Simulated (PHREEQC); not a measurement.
A solution holds 4.1 mmol/kgw Cu(BF4)2 and 16 mmol/kgw NaCl, at 69 °C. Closed to the air; pH follows from the charge balance.

All values are PHREEQC results (ion-association model, wateq4f.dat), not measurements.

Q: Give the saturation index SI = log(IAP/K) of CuF2:2H2O (CuF2:2H2O), Atacamite (Cu2(OH)3Cl), Halite (NaCl), before anything precipitates. Which could form?

A: CuF2:2H2O -3.13; Atacamite -3.73; Halite -5.43. All of them are undersaturated. (pH 3.07.)

At this temperature some constants are extrapolated from 25 °C, and those without enthalpy data are left unchanged. Real BF4- forms and hydrolyses slowly; the run takes it at equilibrium.
